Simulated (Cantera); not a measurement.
Cantera with NASA thermochemical tables; ideal gases at 1 bar, condensed phases pure. Values are per mole of reaction as written; species without (g) are pure solids or liquids, kept so even where they would boil at 1 bar.

3 NH₄Cl + N(g) + Ti = 4 NH₃(g) + TiCl₃, with ΔH° = -434.6 kJ and ΔS° = 441.5 J/K at 300 K.

Q: How far is the shortcut ΔG° ≈ ΔH°(300 K) − T·ΔS°(300 K) from the full temperature-dependent value at 473, 498, 523, 548, 573, 598, 623, 648, 673, 698 K?

A: 
| T (K) | shortcut (kJ) | full (kJ) | difference (kJ) | difference in log10 K |
|---|---|---|---|---|
| 473 | -643.5 | -639.4 | -4.0 | 0.44 |
| 498 | -654.5 | -648.8 | -5.7 | 0.60 |
| 523 | -665.5 | -658.0 | -7.5 | 0.75 |
| 548 | -676.6 | -667.3 | -9.3 | 0.89 |
| 573 | -687.6 | -676.4 | -11.2 | 1.02 |
| 598 | -698.6 | -685.5 | -13.2 | 1.15 |
| 623 | -709.7 | -694.4 | -15.2 | 1.28 |
| 648 | -720.7 | -703.4 | -17.4 | 1.40 |
| 673 | -731.8 | -712.2 | -19.6 | 1.52 |
| 698 | -742.8 | -720.9 | -21.8 | 1.63 |
The shortcut ignores the heat-capacity change of the reaction.
